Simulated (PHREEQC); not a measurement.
Part of a PHREEQC output (ion-association model, wateq4f.dat) (species under 1e-09 mol/kgw left out):

```
Initial solution 1.

-----------------------------Solution composition------------------------------

	Elements           Molality       Moles

	Ca                3.500e-04   3.500e-04
	Na                1.940e-01   1.940e-01
	P                 9.700e-02   9.700e-02
	S(6)              3.500e-04   3.500e-04
	Si                3.100e-07   3.100e-07

----------------------------Description of solution----------------------------

                                       pH  =   9.053      Charge balance
                                       pe  =   4.000
                        Activity of water  =   0.995
                 Ionic strength (mol/kgw)  =   2.738e-01
                       Mass of water (kg)  =   1.000e+00
                 Total alkalinity (eq/kg)  =   9.700e-02
                       Temperature (°C)  =  20.00
                  Electrical balance (eq)  =  -3.144e-17
 Percent error, 100*(Cat-|An|)/(Cat+|An|)  =  -0.00
                               Iterations  =  11
                                  Total H  = 1.111095e+02
                                  Total O  = 5.589563e+01

----------------------------Distribution of species----------------------------

                                               Log       Log       Log    mole V
   Species          Molality    Activity  Molality  Activity     Gamma  cm³/mol

   OH-             1.116e-05   7.626e-06    -4.952    -5.118    -0.165     (0)
   H+              1.126e-09   8.859e-10    -8.949    -9.053    -0.104      0.00
   H2O             5.551e+01   9.952e-01     1.744    -0.002     0.000     18.05
Ca            3.500e-04
   CaPO4-          2.558e-04   1.864e-04    -3.592    -3.730    -0.137     (0)
   CaHPO4          7.213e-05   7.683e-05    -4.142    -4.114     0.027     (0)
   Ca+2            2.191e-05   6.545e-06    -4.659    -5.184    -0.525     (0)
   CaSO4           8.683e-08   9.249e-08    -7.061    -7.034     0.027     (0)
   CaH2PO4+        7.202e-08   5.249e-08    -7.143    -7.280    -0.137     (0)
   CaOH+           1.648e-09   1.220e-09    -8.783    -8.914    -0.130     (0)
Na            1.940e-01
   Na+             1.854e-01   1.354e-01    -0.732    -0.868    -0.136     (0)
   NaHPO4-         8.530e-03   6.216e-03    -2.069    -2.206    -0.137     (0)
   NaSO4-          6.697e-05   4.881e-05    -4.174    -4.312    -0.137     (0)
P             9.700e-02
   HPO4-2          8.746e-02   2.354e-02    -1.058    -1.628    -0.570     (0)
   NaHPO4-         8.530e-03   6.216e-03    -2.069    -2.206    -0.137     (0)
   H2PO4-          4.743e-04   3.457e-04    -3.324    -3.461    -0.137     (0)
   CaPO4-          2.558e-04   1.864e-04    -3.592    -3.730    -0.137     (0)
   PO4-3           2.074e-04   1.082e-05    -3.683    -4.966    -1.282     (0)
   CaHPO4          7.213e-05   7.683e-05    -4.142    -4.114     0.027     (0)
   CaH2PO4+        7.202e-08   5.249e-08    -7.143    -7.280    -0.137     (0)
S(6)          3.500e-04
   SO4-2           2.829e-04   7.427e-05    -3.548    -4.129    -0.581     (0)
   NaSO4-          6.697e-05   4.881e-05    -4.174    -4.312    -0.137     (0)
   CaSO4           8.683e-08   9.249e-08    -7.061    -7.034     0.027     (0)
Si            3.100e-07
   H4SiO4          2.556e-07   2.723e-07    -6.592    -6.565     0.027     (0)
   H3SiO4-         5.435e-08   3.786e-08    -7.265    -7.422    -0.157     (0)

------------------------------Saturation indices-------------------------------

  Phase               SI** log IAP   log K(293 K,   1 atm)

  Chalcedony       -2.95     -6.56   -3.61  SiO2
  Cristobalite     -2.91     -6.56   -3.66  SiO2
  Gypsum           -4.74     -9.32   -4.58  CaSO4:2H2O
  H2(g)           -26.11    -29.23   -3.13  H2
  H2O(g)           -1.64     -0.00    1.64  H2O
  Hydroxyapatite    8.37      5.40   -2.97  Ca5(PO4)3OH
  Mirabilite       -4.54     -5.89   -1.35  Na2SO4:10H2O
  O2(g)           -32.70    -35.56   -2.85  O2
  Portlandite     -10.27     12.92   23.19  Ca(OH)2
  Quartz           -2.51     -6.56   -4.06  SiO2
  Silicagel        -3.49     -6.56   -3.07  SiO2
  SiO2(a)          -3.81     -6.56   -2.75  SiO2
  Thenardite       -5.69     -5.87   -0.17  Na2SO4

**For a gas, SI = log10(fugacity). Fugacity = pressure * phi / 1 atm.
  For ideal gases, phi = 1.
```

What share of the Ca does its main species hold, and what mean charge does dissolved Ca carry?

CaPO4- holds 73 % of the Ca; over all its species the charge per Ca is -0.61.

Precipitation was switched off in this run. Examples of supersaturated solids here: Hydroxyapatite. Others may be too. H3PO4, which wateq4f.dat lacks, is added to it with the constant of phreeqc.dat. Rows of some solids may be left out of the saturation table. The pe isn't typed and stays at its default of 4, so the indices of metals, sulfur and redox gases mean little.
